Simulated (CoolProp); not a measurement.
The fluid at 293.15 K and 19.1 MPa (liquid) is heated at constant pressure to 312.8 K. The same conditions are run with several fluids, on thermodynamics alone (safety and materials aside).

The numbers come from the reference Helmholtz-energy equation of state of each fluid (cyclopentane: Gedanitz 2015; n-heptane: Span 2003; tetradecamethylhexasiloxane (MD4M): Thol 2019; R1234yf: Lemmon 2022; R142b: Lemmon 2006) in CoolProp.

```
fluid                               heat (kJ/kg)  final density (kg/m³)
----------------------------------  ------------  ---------------------
cyclopentane                                   ?                    744
n-heptane                                   43.9                      ?
tetradecamethylhexasiloxane (MD4M)          33.6                      ?
R1234yf                                        ?                      ?
R142b                                          ?                      ?
```

Problem. What belongs in the gaps?

Solution. 
- cyclopentane, heat (kJ/kg): 35.3
- n-heptane, final density (kg/m³): 685
- tetradecamethylhexasiloxane (MD4M), final density (kg/m³): 896
- R1234yf, heat (kJ/kg): 25.2
- R1234yf, final density (kg/m³): 1150
- R142b, heat (kJ/kg): 24.7
- R142b, final density (kg/m³): 1140
